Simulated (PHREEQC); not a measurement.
PHREEQC input (ion-association model, wateq4f.dat):

```
SOLUTION 1
  temp 75
  units mmol/kgw
  pH 7 charge
  Cl 0.6
  Pb 0.3
  N(5) 1.312
  Cu(2) 0.64
END
```

Output (species under 1e-08 mol/kgw left out):

```
Initial solution 1.

-----------------------------Solution composition------------------------------

	Elements           Molality       Moles

	Cl                6.000e-04   6.000e-04
	Cu(2)             6.400e-04   6.400e-04
	N(5)              1.312e-03   1.312e-03
	Pb                3.000e-04   3.000e-04

----------------------------Description of solution----------------------------

                                       pH  =   4.492      Charge balance
                                       pe  =   4.000
                        Activity of water  =   1.000
                 Ionic strength (mol/kgw)  =   2.801e-03
                       Mass of water (kg)  =   1.000e+00
                 Total alkalinity (eq/kg)  =  -3.200e-05
                       Temperature (°C)  =  75.00
                  Electrical balance (eq)  =   6.351e-16
 Percent error, 100*(Cat-|An|)/(Cat+|An|)  =   0.00
                               Iterations  =  10
                                  Total H  = 1.110125e+02
                                  Total O  = 5.551015e+01

----------------------------Distribution of species----------------------------

                                               Log       Log       Log    mole V
   Species          Molality    Activity  Molality  Activity     Gamma  cm³/mol

   H+              3.419e-05   3.222e-05    -4.466    -4.492    -0.026      0.00
   H2O             5.551e+01   1.000e+00     1.744    -0.000     0.000     18.48
Cl            6.000e-04
   Cl-             5.792e-04   5.430e-04    -3.237    -3.265    -0.028     (0)
   PbCl+           1.449e-05   1.359e-05    -4.839    -4.867    -0.028     (0)
   CuCl+           6.249e-06   5.860e-06    -5.204    -5.232    -0.028     (0)
Cu(2)         6.400e-04
   Cu+2            6.317e-04   4.927e-04    -3.199    -3.307    -0.108     (0)
   CuCl+           6.249e-06   5.860e-06    -5.204    -5.232    -0.028     (0)
   Cu2(OH)2+2      9.286e-07   7.182e-07    -6.032    -6.144    -0.112     (0)
   CuOH+           1.630e-07   1.529e-07    -6.788    -6.816    -0.028     (0)
N(5)          1.312e-03
   NO3-            1.308e-03   1.225e-03    -2.883    -2.912    -0.028     (0)
   PbNO3+          4.202e-06   3.940e-06    -5.377    -5.404    -0.028     (0)
Pb            3.000e-04
   Pb+2            2.812e-04   2.174e-04    -3.551    -3.663    -0.112     (0)
   PbCl+           1.449e-05   1.359e-05    -4.839    -4.867    -0.028     (0)
   PbNO3+          4.202e-06   3.940e-06    -5.377    -5.404    -0.028     (0)
   PbOH+           1.403e-07   1.316e-07    -6.853    -6.881    -0.028     (0)

------------------------------Saturation indices-------------------------------

  Phase               SI** log IAP   log K(348 K,   1 atm)

  Atacamite        -1.78      3.60    5.37  Cu2(OH)3Cl
  Cotunnite        -6.01    -10.19   -4.18  PbCl2
  Cu(OH)2          -1.36      5.68    7.03  Cu(OH)2
  Cu2(OH)3NO3      -3.46      3.95    7.41  Cu2(OH)3NO3
  H2(g)           -16.98    -20.32   -3.34  H2
  H2O(g)           -0.40     -0.00    0.40  H2O
  Litharge         -5.67      5.32   11.00  PbO
  Massicot         -5.82      5.32   11.14  PbO
  Melanothallite  -12.27     -9.84    2.43  CuCl2
  Minium          -29.93     32.95   62.87  Pb3O4
  O2(g)           -34.83    -37.92   -3.10  O2
  Pb(OH)2          -1.36      5.32    6.68  Pb(OH)2
  Pb2O(OH)2       -15.56     10.64   26.20  PbO:Pb(OH)2
  Pb2O3           -33.41     27.63   61.04  Pb2O3
  PbMetal         -15.97    -11.66    4.31  Pb
  PbO:0.3H2O       -7.66      5.32   12.98  PbO:0.33H2O
  Plattnerite     -19.55     22.30   41.85  PbO2
  Tenorite         -0.34      5.68    6.02  CuO

**For a gas, SI = log10(fugacity). Fugacity = pressure * phi / 1 atm.
  For ideal gases, phi = 1.
```

Precipitation was switched off in this run. Species that the database lacks are ignored. Constants without temperature data keep their 25 °C values here. Rows of some solids may be left out of the saturation table. The pe isn't typed and stays at its default of 4, so the indices of metals, sulfur and redox gases mean little. Solids whose constants lack an enthalpy keep their 25 °C log K in the table.
